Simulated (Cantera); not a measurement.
Equilibrium for silicon carbide growth: SiF4 + C2H2 + H2

A closed system holds: 1 mol SiF4, a varied amount of C2H2, 810 mol H2, at 0.133 bar.

Method: chemical equilibrium by Gibbs-energy minimisation in Cantera with the NASA 1993 tables (ideal gas, pure condensed phases). Candidate condensed phases: C, C6H6, C7H8, C8H18, Si, SiC; 113 gas species. The tables' values for SiF2, SiF3 are old estimates. Rates play no part.

### Question
Map the stable condensed phases over T = 1298, 1448, 1598, 1748, 1898, 2048, 2198, 2348, 2498 K and n(C2H2) in mol = 0.15, 0.36, 0.58, 0.8, 1, 1.2, 1.4.

### Answer
```
T in K \ n(C2H2) in mol
         0.15 0.36 0.58  0.8    1  1.2  1.4
   2498     A    A    A    A    A    A    A
   2348     A    A    A    A    A    A    A
   2198     A    A    B    B    B    B    B
   2048     B    B    B    B    B    B    C
   1898     B    B    B    C    C    C    C
   1748     B    B    B    C    C    C    C
   1598     B    B    C    C    C    C    C
   1448     B    B    C    C    C    C    C
   1298     B    B    C    C    C    C    C
```
A: gas only; B: SiC; C: C + SiC.
